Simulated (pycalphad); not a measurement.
Source of the numbers: pycalphad with the COST 507 light-alloy database (1999); pressure 1 atm. No gas phase is included, though pure Mg would boil below 1650 K. These are 1990s assessments: newer ones move some temperatures and phases. Kinetics are ignored, which matters at the lower temperatures.

Molar enthalpy of Mg-0.2913Si-21.09Cu (wt.%) in equilibrium (SER reference):

| T (K) | H (kJ/mol) | phases |
|---|---|---|
| 1650 | 48.57 | LIQUID |
| 1550 | 45.17 | LIQUID |
| 1450 | 41.77 | LIQUID |
| 1350 | 38.37 | LIQUID |
| 1250 | 34.97 | LIQUID |
| 1150 | 31.58 | LIQUID |
| 1050 | 28.20 | LIQUID |
| 950 | 24.82 | LIQUID |
| 900 | 23.14 | LIQUID |
| 850 | 21.52 | LIQUID |
| 750 | 9.49 | HCP_A3 + CUMG2 + MG2SI |
| 700 | 8.02 | HCP_A3 + CUMG2 + MG2SI |
| 650 | 6.57 | HCP_A3 + CUMG2 + MG2SI |
| 550 | 3.77 | HCP_A3 + CUMG2 + MG2SI |
| 450 | 1.06 | HCP_A3 + CUMG2 + MG2SI |
| 350 | -1.54 | HCP_A3 + CUMG2 + MG2SI |

Cooling from 850 K to 750 K, across the freezing range, releases 12.0 kJ/mol, or 430 J/g. The slope is 33 J/(mol K) in the liquid and 29 J/(mol K) just below the solidus, where it includes any heat of precipitation. Liquidus 837 K, solidus 752 K. Changes were sought between steps of 50 K, so a narrower field can be missed.

Database names, with the compositions (at.%) that they take in these runs: CUMG2: Mg 67 Cu 33; MG2SI: Mg 67 Si 33. HCP_A3 is hcp.
